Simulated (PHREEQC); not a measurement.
Predominance of Ag at 10 °C: total Ag 3e-07 mol/kgw, in an inert sodium salt; pH is set by adding NaOH or an inert acid, and the ionic strength runs from 0.10 to 0.23 mol/kgw over the map. No CO2 enters from the air. The second axis is pe, inside the stability field of water, with full redox equilibrium. Solids allowed: Ag2O, AgMetal. Others were left out.  Each point names the form that holds most of the Ag.

Computed with PHREEQC (ion-association model, wateq4f.dat).

Which form predominates at each of these points? (1) pH 9, pe 0.5 (Eh 0.03 V); (2) pH 7, pe 9.5 (Eh 0.53 V); (3) pH 7, pe 11 (Eh 0.62 V); (4) pH 12, pe 5 (Eh 0.28 V).

(1) AgMetal (solid); (2) Ag+; (3) Ag+; (4) AgMetal (solid).

Phases and species missing from the database can't appear, and slow reactions may keep a real system off this map. At this temperature some constants are extrapolated from 25 °C, and those without enthalpy data are left unchanged.
